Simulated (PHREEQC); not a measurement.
Predominance of As at 25 °C: total As 4e-06 mol/kgw, in an inert sodium salt; pH is set by adding NaOH or an inert acid, and the ionic strength runs from 0.10 to 0.24 mol/kgw over the map. No CO2 enters from the air. The second axis is pe, inside the stability field of water, with full redox equilibrium. Solids allowed: Arsenolite, As_native. Others were left out.  Each point names the form that holds most of the As.

Equilibrium calculation in PHREEQC: ion-association model, wateq4f.dat.

### Question
Which form predominates at each of these points? (1) pH 1, pe 14 (Eh 0.83 V); (2) pH 1, pe 0 (Eh 0.00 V); (3) pH 2, pe 4 (Eh 0.24 V); (4) pH 13, pe 7 (Eh 0.41 V); (5) pH 9, pe 4 (Eh 0.24 V); (6) pH 1, pe 10 (Eh 0.59 V).

### Answer
(1) H3AsO4 (aq); (2) As_native (solid); (3) H3AsO3 (aq); (4) AsO4-3; (5) HAsO4-2; (6) H3AsO4 (aq).

Phases and species missing from the database can't appear, and slow reactions may keep a real system off this map.
